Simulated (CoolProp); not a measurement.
A single-stage vapour-compression cycle with the fluid: evaporating at 317.15 K (dew point), condensing at 343.15 K (bubble point), superheat 2 K, subcooling 5 K, compressor efficiency 0.85, no pressure losses. The same conditions are run with several fluids, on thermodynamics alone (safety and materials aside).

Computed with CoolProp (reference Helmholtz-energy equation of state of each fluid (diethyl ether: Thol 2014; R123: Younglove 1994; chlorine: Thol 2021; R11: Jacobsen 1992; ammonia: Gao 2020; chloromethane (R40): Thol 2014)).

```json
[
 {"fluid": "diethyl ether", "cooling COP": "9.62", "pressure ratio": "2.19", "discharge temperature (K)": "343.2", "refrigerating effect (kJ/kg)": "302", "volumetric capacity (kJ/m³)": "1250"},
 {"fluid": "R123", "cooling COP": "9.64", "pressure ratio": "2.14", "discharge temperature (K)": "344.4", "refrigerating effect (kJ/kg)": "142", "volumetric capacity (kJ/m³)": "1540"},
 {"fluid": "chlorine", "cooling COP": "9.21", "pressure ratio": "?", "discharge temperature (K)": "374.0", "refrigerating effect (kJ/kg)": "211", "volumetric capacity (kJ/m³)": "8280"},
 {"fluid": "R11", "cooling COP": "9.76", "pressure ratio": "?", "discharge temperature (K)": "349.7", "refrigerating effect (kJ/kg)": "156", "volumetric capacity (kJ/m³)": "1690"},
 {"fluid": "ammonia", "cooling COP": "9.21", "pressure ratio": "1.91", "discharge temperature (K)": "374.2", "refrigerating effect (kJ/kg)": "980", "volumetric capacity (kJ/m³)": "13000"},
 {"fluid": "chloromethane (R40)", "cooling COP": "9.34", "pressure ratio": "1.84", "discharge temperature (K)": "366.2", "refrigerating effect (kJ/kg)": "315", "volumetric capacity (kJ/m³)": "?"}
]
```

Task: Fill in the missing entries.

Result: 
- chlorine, pressure ratio: 1.77
- R11, pressure ratio: 2.07
- chloromethane (R40), volumetric capacity (kJ/m³): 6810

The compression ends wet for: diethyl ether.
